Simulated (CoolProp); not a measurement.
A single-stage vapour-compression cycle with the fluid: evaporating at 228.15 K (dew point), condensing at 257.15 K (bubble point), superheat 10 K, subcooling 2 K, compressor efficiency 0.7, no pressure losses. The same conditions are run with several fluids, on thermodynamics alone (safety and materials aside).

Computed with CoolProp (reference Helmholtz-energy equation of state of each fluid (R142b: Lemmon 2006; ethylene: Smukala 2000; R404A: Lemmon 2003; R410A: Lemmon 2003; R1123: Akasaka 2020; hydrogen sulfide: Lemmon 2006)). Blends and air are pseudo-pure fits.

| fluid | cooling COP | pressure ratio | discharge temperature (K) | refrigerating effect (kJ/kg) | volumetric capacity (kJ/m³) |
|---|---|---|---|---|---|
| R142b | 5.03 | 4.21 | 295.4 | 218 | … |
| ethylene | 4.17 | 2.25 | 299.8 | … | 6470 |
| R404A | 4.77 | 3.43 | … | 173 | 920 |
| R410A | 4.84 | 3.35 | 305.2 | … | 1260 |
| R1123 | … | 3.01 | 292.0 | 185 | 1770 |
| hydrogen sulfide | 4.77 | 3.01 | 341.7 | … | 1790 |

Problem. What belongs in the gaps?

Solution. 
- R142b, volumetric capacity (kJ/m³): 201
- ethylene, refrigerating effect (kJ/kg): 307
- R404A, discharge temperature (K): 287.4
- R410A, refrigerating effect (kJ/kg): 237
- R1123, cooling COP: 4.83
- hydrogen sulfide, refrigerating effect (kJ/kg): 484
